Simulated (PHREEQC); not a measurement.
Predominance of Cd at 25 °C: total Cd 0.0002 mol/kgw, in an inert sodium salt; pH is set by adding NaOH or an inert acid, and the ionic strength runs from 0.011 to 0.44 mol/kgw over the map. No CO2 enters from the air. The second axis is log10 of total C(4) in mol/kgw; Cd is present as Cd, under 0.21 atm of O2. Solids allowed: Cd(OH)2, Otavite. Others were left out.  Each point names the form that holds most of the Cd.

Computed with PHREEQC (ion-association model, wateq4f.dat).

Question: At log total C(4) = -2, how does the predominant form change with pH (grid from 1 to 9, step 0.5)?

Answer: Cd+2 at pH 1 to 5; Otavite (solid) at pH 5.5 to 9.

Question: At log total C(4) = -2.5, how does the predominant form change with pH (grid from 1 to 9, step 0.5)?

Answer: Cd+2 at pH 1 to 5.5; Otavite (solid) at pH 6 to 9.

Phases and species missing from the database can't appear, and slow reactions may keep a real system off this map.
